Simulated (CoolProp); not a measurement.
A simple Rankine cycle with R1234yf: condensing at 309.15 K, boiler at 2.51 MPa, turbine inlet 368 K, turbine efficiency 0.8, pump efficiency 0.7, no recuperator. Each further row changes one setting.

Model: reference Helmholtz-energy equation of state, Lemmon 2022, in CoolProp.

| case | thermal efficiency (%) | net work (kJ/kg) | heat in (kJ/kg) | turbine exit temperature (K) | volume ratio over the turbine |
|---|---|---|---|---|---|
| as stated | 7.6 | 13.2 | 174 | 331.5 | 3.13 |
| turbine inlet 388 K | 7.7 | 15.5 | ___ | 354.9 | 2.96 |
| condensing temperature 301.15 K | 8.9 | 16.5 | 185 | 325.4 | 3.92 |
| boiler pressure 1.76 MPa | 5.4 | 10.1 | 188 | 347.5 | 2.00 |
| turbine efficiency 0.7 | ___ | ___ | 174 | 333.3 | ___ |

### Question
Some entries are withheld; supply them.

### Answer

- turbine inlet 388 K, heat in (kJ/kg): 201
- turbine efficiency 0.7, thermal efficiency (%): 6.5
- turbine efficiency 0.7, net work (kJ/kg): 11.3
- turbine efficiency 0.7, volume ratio over the turbine: 3.16
